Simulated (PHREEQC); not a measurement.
A made-up water analysis in mmol/kgw, 25 °C, pH 2.76, pe 9.8:

| constituent | mmol/kgw |
|---|---|
| Na | 6.21 |
| K | 0.606 |
| Ca | 4.11 |
| Mg | 0.0175 |
| Cl | 4.08 |
| S(6) | 10.7 |
| B | 0.0152 |
| Li | 0.242 |
| Cu(2) | 0.0534 |
| F | 0.441 |

Valence states are taken as typed.

Computed with PHREEQC (ion-association model, wateq4f.dat).

Give the saturation index SI = log(IAP/K) of Fluorite (CaF2), Chalcanthite (CuSO4:5H2O), Epsomite (MgSO4:7H2O), Mirabilite (Na2SO4:10H2O), before anything precipitates. Which could form?

Fluorite -0.09; Chalcanthite -4.42; Epsomite -5.43; Mirabilite -5.81. All of them are undersaturated. (pH 2.76.)

Real BF4- forms and hydrolyses slowly; the run takes it at equilibrium.
